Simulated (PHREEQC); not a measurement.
Part of a PHREEQC output (ion-association model, wateq4f.dat) (species under 1e-09 mol/kgw left out):

```
Initial solution 1.

-----------------------------Solution composition------------------------------

	Elements           Molality       Moles

	As(5)             5.600e-04   5.600e-04
	Cl                1.100e-03   1.100e-03
	Cu(2)             3.300e-04   3.300e-04
	Na                1.120e-03   1.120e-03
	S(6)              3.300e-04   3.300e-04

----------------------------Description of solution----------------------------

                                       pH  =   3.339      Charge balance
                                       pe  =   4.000
                        Activity of water  =   1.000
                 Ionic strength (mol/kgw)  =   2.859e-03
                       Mass of water (kg)  =   1.000e+00
                 Total alkalinity (eq/kg)  =  -5.400e-04
                       Temperature (°C)  =  25.00
                  Electrical balance (eq)  =  -3.253e-19
 Percent error, 100*(Cat-|An|)/(Cat+|An|)  =  -0.00
                               Iterations  =   9
                                  Total H  = 1.110141e+02
                                  Total O  = 5.550978e+01

----------------------------Distribution of species----------------------------

                                               Log       Log       Log    mole V
   Species          Molality    Activity  Molality  Activity     Gamma  cm³/mol

   H+              4.842e-04   4.587e-04    -3.315    -3.339    -0.024      0.00
   H2O             5.551e+01   9.999e-01     1.744    -0.000     0.000     18.07
As(5)         5.600e-04
   H2AsO4-         5.155e-04   4.861e-04    -3.288    -3.313    -0.025     (0)
   H3AsO4          4.446e-05   4.449e-05    -4.352    -4.352     0.000     (0)
   HAsO4-2         9.269e-08   7.332e-08    -7.033    -7.135    -0.102     (0)
Cl            1.100e-03
   Cl-             1.099e-03   1.036e-03    -2.959    -2.985    -0.026     (0)
   CuCl+           7.465e-07   7.040e-07    -6.127    -6.152    -0.025     (0)
Cu(2)         3.300e-04
   Cu+2            3.168e-04   2.524e-04    -3.499    -3.598    -0.099     (0)
   CuSO4           1.246e-05   1.246e-05    -4.905    -4.904     0.000     (0)
   CuCl+           7.465e-07   7.040e-07    -6.127    -6.152    -0.025     (0)
   CuOH+           5.835e-09   5.503e-09    -8.234    -8.259    -0.025     (0)
Na            1.120e-03
   Na+             1.119e-03   1.055e-03    -2.951    -2.977    -0.025     (0)
   NaSO4-          1.355e-06   1.279e-06    -5.868    -5.893    -0.025     (0)
S(6)          3.300e-04
   SO4-2           3.048e-04   2.419e-04    -3.516    -3.616    -0.100     (0)
   CuSO4           1.246e-05   1.246e-05    -4.905    -4.904     0.000     (0)
   HSO4-           1.143e-05   1.079e-05    -4.942    -4.967    -0.025     (0)
   NaSO4-          1.355e-06   1.279e-06    -5.868    -5.893    -0.025     (0)

------------------------------Saturation indices-------------------------------

  Phase               SI** log IAP   log K(298 K,   1 atm)

  Antlerite        -9.35     -1.06    8.29  Cu3(OH)4SO4
  As2O5(cr)       -16.93     -8.70    8.23  As2O5
  Atacamite        -7.50     -0.16    7.34  Cu2(OH)3Cl
  Brochantite     -13.32      2.02   15.34  Cu4(OH)6SO4
  Chalcanthite     -4.57     -7.21   -2.64  CuSO4:5H2O
  Cu(OH)2          -5.56      3.08    8.64  Cu(OH)2
  Cu3(AsO4)2:6w    -6.56    -41.69  -35.12  Cu3(AsO4)2:6H2O
  CuOCuSO4        -15.67     -4.14   11.53  CuO:CuSO4
  CuSO4           -10.22     -7.21    3.01  CuSO4
  H2(g)           -14.68    -17.83   -3.15  H2
  H2O(g)           -1.51     -0.00    1.51  H2O
  Halite           -7.54     -5.96    1.58  NaCl
  Langite         -14.77      2.02   16.79  Cu4(OH)6SO4:H2O
  Melanothallite  -13.30     -9.57    3.73  CuCl2
  Mirabilite       -8.46     -9.57   -1.11  Na2SO4:10H2O
  O2(g)           -53.83    -56.73   -2.89  O2
  Tenorite         -4.54      3.08    7.62  CuO
  Thenardite       -9.39     -9.57   -0.18  Na2SO4

**For a gas, SI = log10(fugacity). Fugacity = pressure * phi / 1 atm.
  For ideal gases, phi = 1.
```

Task: What share of the Cu does its main species hold, and what mean charge does dissolved Cu carry?

Result: Cu+2 holds 96 % of the Cu; over all its species the charge per Cu is 1.92.

No solid was allowed to form. The database has no arsenate complexes of Cu. Rows of some solids may be left out of the saturation table. The pe isn't typed and stays at its default of 4, so the indices of metals, sulfur and redox gases mean little.
